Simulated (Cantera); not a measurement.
Input: 1 mol CHF3, 9.5 mol H2, at 952 °C and 2.40 mbar.

Method: chemical equilibrium by Gibbs-energy minimisation in Cantera with the NASA 1993 tables (ideal gas, pure condensed phases). Candidate condensed phases: C, C6H6, C7H8, C8H18; 95 gas species. The numbers say what is thermodynamically allowed, not how fast it happens.

Base state: H2 0.739, HF 0.261, CH4 1.72e-5 (mole fractions); condensed: C(graphite).

What changes in the equilibrium state with this change: H2 from 9.5 to 0.033 mol?


```
species            before  after
----------------  -------  -----
HF                  0.261  0.688
CF4                 <1e-9  0.312
H2                  0.739  <1e-9
CH4               1.72e-5  <1e-9
C(graphite), mol    1.000  0.516
```
Gases not in the tables: C2F6 and larger saturated fluorocarbons.
